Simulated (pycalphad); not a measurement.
**Phase fractions of Ti-14.21Si (at.%)**

Source of the numbers: pycalphad with the COST 507 light-alloy database (1999); pressure 1 atm. The database dates from 1999; later assessments differ in places, in temperatures and in the compounds included. Amounts are mole fractions of atoms. Diffusion is slow at the low end, where real alloys seldom reach equilibrium.

```
T (K)  liquid  SI3TI5    bcc  SITI3    hcp
-----  ------  ------  -----  -----  -----
1700    1.000       -      -      -      -
1600        -   0.305  0.695      -      -
1500        -   0.319  0.681      -      -
1400        -       -  0.496  0.504      -
1300        -       -  0.475  0.525      -
1200        -       -  0.460  0.540      -
1100        -       -      -  0.560  0.440
1000        -       -      -  0.560  0.440
900         -       -      -  0.561  0.439
800         -       -      -  0.562  0.438
700         -       -      -  0.562  0.438
600         -       -      -  0.563  0.437
500         -       -      -  0.564  0.436
```

Database names, with the compositions (at.%) that they take in these runs: SI3TI5: Ti 64 Si 36; SITI3: Ti 75 Si 25.
